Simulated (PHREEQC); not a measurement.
Predominance of Mn at 25 °C: total Mn 2e-07 mol/kgw, Cl 0.022, S(6) 0.00012, in an inert sodium salt; pH is set by adding NaOH or an inert acid, and the ionic strength runs from 0.067 to 0.21 mol/kgw over the map. No CO2 enters from the air. The second axis is pe, inside the stability field of water, with full redox equilibrium; S(-2) is shut off. Solids allowed: Pyrochroite, Pyrolusite, Manganite, Hausmannite, Bixbyite. Others were left out.  Each point names the form that holds most of the Mn.

Equilibrium calculation in PHREEQC: ion-association model, wateq4f.dat.

Question: At pe = 9.5, how does the predominant form change with pH (grid from 1 to 10, step 1)?

Answer: Mn+2 at pH 1 to 7; Pyrolusite (solid) at pH 8 to 10.

Question: At pe = 12.5, how does the predominant form change with pH (grid from 1 to 7, step 1)?

Answer: Mn+2 at pH 1 to 5; Pyrolusite (solid) at pH 6 to 7.

Phases and species missing from the database can't appear, and slow reactions may keep a real system off this map.  Bromine and chlorine redox is not in the database.
